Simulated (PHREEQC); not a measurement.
0.038 mol of Pyrite (FeS2) reacts with 1 kg of water holding 0.0016 mol HCl at 25 °C by the database's rate law, with log area 0.5 (m² per mol), exponents 0.67, 0.5 (O2) and -0.11 (H+). Oxygen is held at 0.21 atm. The system is closed to CO2. Solids allowed: Fe(OH)3(a). Others were left out.

Model: ion-association model, phreeqc.dat, run in PHREEQC.

```
time (s)    pH  dissolved Fe (mol/kgw)  dissolved S (mol/kgw)
--------  ----  ----------------------  ---------------------
20000     2.81                 5.15e-7                1.03e-6
31700     2.81                 8.17e-7                1.63e-6
50200     2.81                 1.29e-6                2.59e-6
79600     2.81                 2.05e-6                4.10e-6
126000    2.81                 3.25e-6                6.49e-6
200000    2.81                 5.15e-6                1.03e-5
317000    2.81                 8.16e-6                1.63e-5
502000    2.81                 1.29e-5                2.58e-5
796000    2.81                 2.05e-5                4.10e-5
1260000   2.80                 3.24e-5                6.48e-5
2000000   2.79                 5.14e-5               0.000103
3170000   2.78                 8.13e-5               0.000163
5020000   2.77                0.000128               0.000257
7960000   2.75                0.000203               0.000405
1.26e7    2.72                0.000319               0.000638
2.00e7    2.68                0.000503                0.00101
```
